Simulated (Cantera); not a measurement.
A perfectly stirred reactor is fed with C2H6 : O2 : N2 = 1 : 2.92 : 11 (molar parts), equivalence ratio 1.2, at 1.01 bar; it is adiabatic with a 650 K inlet, and is followed from long to short residence time, starting on the burning branch (τ in s: 0.045, 0.016, 0.0055, 0.0019, 0.00067, 0.00024, 8.2e-05, 2.9e-05, 1e-05).

Detailed kinetics in Cantera: GRI-Mech 3.0 (53 species, 325 reactions).

x: mole fraction; the columns are a selection and need not sum to one.

| τ (s) | T (K) | x C2H6 | x O2 | x NO | x N2O | x H2 |
|---|---|---|---|---|---|---|
| 0.045 | 2381 | 2.83e-7 | 0.00138 | 0.000996 | 6.48e-8 | 0.0218 |
| 0.016 | 2358 | 7.59e-7 | 0.00208 | 0.000900 | 6.81e-8 | 0.0224 |
| 0.0055 | 2321 | [?] | [?] | [?] | 6.82e-8 | 0.0233 |
| 0.0019 | 2271 | 5.49e-6 | 0.00500 | 0.000542 | 6.53e-8 | 0.0246 |
| 0.00067 | 2217 | [?] | [?] | [?] | 6.28e-8 | 0.0259 |
| 0.00024 | 2164 | 4.04e-5 | 0.00983 | 0.000256 | 6.20e-8 | 0.0270 |
| 8.2e-5 | 2095 | 0.000140 | 0.0160 | 0.000158 | 6.19e-8 | 0.0282 |
| 2.9e-5 | 650 | 0.0670 | 0.196 | <1e-12 | <1e-12 | <1e-12 |
| 1.0e-5 | 650 | 0.0670 | 0.196 | <1e-12 | <1e-12 | <1e-12 |

Complete the blanks.


- 0.0055, x C2H6: 2.06e-6
- 0.0055, x O2: 0.00329
- 0.0055, x NO: 0.000738
- 0.00067, x C2H6: 1.46e-5
- 0.00067, x O2: 0.00707
- 0.00067, x NO: 0.000373
